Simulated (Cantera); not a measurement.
# SiCl₄ + C₂H₄ + H₂ (silicon carbide growth)

A closed system holds: 1 mol SiCl₄, 0.0053 mol C₂H₄, 510 mol H₂.

These are equilibrium values from Cantera (NASA tables, ideal gas, pure condensed phases), not measurements of a reactor. Candidate condensed phases: C, C₆H₆, C₇H₈, C₈H₁₈, Si, SiC; 109 gas species. Mutual solubility and eutectic melting of coexisting phases are not modelled. The tables' values for SiCl₃ are old estimates. Equilibrium is a limit: real reactors are often held back by kinetics, nucleation or transport.

Problem. Map the stable condensed phases over T = 1677, 1727, 1777, 1827, 1877, 1927, 1977, 2027, 2077, 2127, 2177 °C and P in Pa = 100, 220, 460, 1000, 2200, 4600, 10000, 22000, 46000, 100000.

Solution. 
```
T in °C \ P in Pa
            100    220    460   1000   2200   4600  10000  22000  46000 100000
   2177       A      A      A      A      A      A      A      A      A      A
   2127       A      A      A      A      A      A      A      A      A      A
   2077       A      A      A      A      A      A      A      A      A      A
   2027       A      A      A      A      A      A      A      A      A      A
   1977       A      A      A      A      A      A      A      A      A      B
   1927       A      A      A      A      A      A      A      A      B      B
   1877       A      A      A      A      A      A      A      B      B      B
   1827       A      A      A      A      A      A      A      B      B      B
   1777       A      A      A      A      A      A      B      B      B      B
   1727       A      A      A      A      A      B      C      C      C      B
   1677       A      A      A      A      B      C      C      C      C      B
```
A: gas only; B: Si; C: Si + SiC.
